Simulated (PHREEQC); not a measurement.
## Spent oxide etchant (model solution)

Make-up at 25 °C: 0.0091 mol HF, 0.0061 mol (NH4)2SiF6 and 0.041 mol HCl per kg of water. Closed to the air; pH follows from the charge balance.

Equilibrium calculation in PHREEQC: ion-association model, phreeqc.dat.

**Question.** Give the saturation index SI = log(IAP/K) of Quartz (SiO2), Chalcedony (SiO2), SiO2(a) (SiO2), before anything precipitates. Which could form?

**Answer.** Quartz -0.42; Chalcedony -0.85; SiO2(a) -1.69. All of them are undersaturated. (pH 1.46.)

SiF6-2 is the database's only silicon fluoride.
